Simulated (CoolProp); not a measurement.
A single-stage vapour-compression cycle with the fluid: evaporating at 326.15 K (dew point), condensing at 387.15 K (bubble point), superheat 8 K, subcooling 8 K, compressor efficiency 0.6, no pressure losses. The same conditions are run with several fluids, on thermodynamics alone (safety and materials aside).

The numbers come from the reference Helmholtz-energy equation of state of each fluid (isohexane: Lemmon 2006; isopentane: Lemmon 2006; 1-butene: Lemmon 2005; tetrahydrofuran: Fiedler 2023; sulfur dioxide: Gao 2016; R1336mzz(E): Akasaka 2023) in CoolProp.

| fluid | cooling COP | pressure ratio | discharge temperature (K) | refrigerating effect (kJ/kg) | volumetric capacity (kJ/m³) |
|---|---|---|---|---|---|
| isohexane | 2.45 | 5.36 | 387.2 | 209 | 540 |
| isopentane | 2.37 | 4.30 | 389.1 | 200 | 1250 |
| 1-butene | 2.24 | 3.61 | 403.9 | 199 | 2970 |
| tetrahydrofuran | 2.79 | 5.91 | 424.0 | 332 | 574 |
| sulfur dioxide | 2.47 | 4.02 | 493.2 | 250 | 5910 |
| R1336mzz(E) | 1.93 | 4.27 | 395.4 | 62.3 | 1990 |

The compression ends wet for: isohexane.
